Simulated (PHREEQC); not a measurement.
Part of a PHREEQC output (ion-association model, phreeqc.dat) (species under 1e-09 mol/kgw left out):

```
Initial solution 1.

-----------------------------Solution composition------------------------------

	Elements           Molality       Moles

	Al                9.500e-04   9.500e-04
	C(4)              1.000e-04   1.000e-04
	K                 2.000e-04   2.000e-04
	N(-3)             8.400e-03   8.400e-03
	Na                9.500e-04   9.500e-04

----------------------------Description of solution----------------------------

                                       pH  =  10.750      Charge balance
                                       pe  =   4.000
    Specific Conductance (µS/cm,  20°C)  = 155
                        Density (g/cm³)  =   0.99828
                               Volume (L)  =   1.00200
                        Activity of water  =   1.000
                 Ionic strength (mol/kgw)  =   1.597e-03
                       Mass of water (kg)  =   1.000e+00
                 Total alkalinity (eq/kg)  =   1.240e-02
                       Total CO2 (mol/kg)  =   1.000e-04
                       Temperature (°C)  =  20.00
                  Electrical balance (eq)  =  -1.224e-15
 Percent error, 100*(Cat-|An|)/(Cat+|An|)  =  -0.00
                               Iterations  =  10
                                  Total H  = 1.110422e+02
                                  Total O  = 5.551072e+01

----------------------------Distribution of species----------------------------

                                               Log       Log       Log    mole V
   Species          Molality    Activity  Molality  Activity     Gamma  cm³/mol

   OH-             4.023e-04   3.848e-04    -3.395    -3.415    -0.019     -4.32
   H2O             5.551e+01   9.998e-01     1.744    -0.000     0.000     18.05
Al            9.500e-04
   Al(OH)4-        9.500e-04   9.091e-04    -3.022    -3.041    -0.019     (0)
   Al(OH)3         9.116e-09   9.120e-09    -8.040    -8.040     0.000     (0)
C(4)          1.000e-04
   CO3-2           7.234e-05   6.079e-05    -4.141    -4.216    -0.076     -5.71
   HCO3-           2.682e-05   2.568e-05    -4.572    -4.590    -0.019     24.29
   NaCO3-          8.316e-07   7.957e-07    -6.080    -6.099    -0.019     -1.53
   NaHCO3          1.349e-08   1.350e-08    -7.870    -7.870     0.000      1.80
   CO2             1.100e-09   1.100e-09    -8.959    -8.958     0.000     34.19
K             2.000e-04
   K+              2.000e-04   1.913e-04    -3.699    -3.718    -0.019      8.84
N(-3)         8.400e-03
   NH3             8.025e-03   8.027e-03    -2.096    -2.095     0.000     24.19
   NH4+            3.755e-04   3.589e-04    -3.425    -3.445    -0.020     17.80
Na            9.500e-04
   Na+             9.492e-04   9.084e-04    -3.023    -3.042    -0.019     -1.75
   NaCO3-          8.316e-07   7.957e-07    -6.080    -6.099    -0.019     -1.53
   NaHCO3          1.349e-08   1.350e-08    -7.870    -7.870     0.000      1.80

------------------------------Saturation indices-------------------------------

  Phase               SI** log IAP   log K(293 K,   1 atm)

  Al(OH)3(a)       -1.73      9.40   11.13  Al(OH)3
  CO2(g)           -7.55     -8.96   -1.41  CO2
  Gibbsite          1.01      9.40    8.40  Al(OH)3
  H2(g)           -29.54    -32.63   -3.09  H2
  H2O(g)           -1.63     -0.00    1.63  H2O
  NH3(g)           -4.00     -2.10    1.90  NH3
  O2(g)           -25.91    -28.77   -2.85  O2

**For a gas, SI = log10(fugacity). Fugacity = pressure * phi / 1 atm.
  For ideal gases, phi = 1.
```

Problem. What share of the N does its main species hold, and what mean charge does dissolved N carry?

Solution. NH3 holds 96 % of the N; over all its species the charge per N is 0.04.

Precipitation was switched off in this run. The solution is supersaturated, for example in Gibbsite (slow to form), so a real one may precipitate; this is no full list. Rows of some solids may be left out of the saturation table. The pe isn't typed and stays at its default of 4, so the indices of metals, sulfur and redox gases mean little. The printed conductance leaves out ions that have no diffusion coefficient in the database.
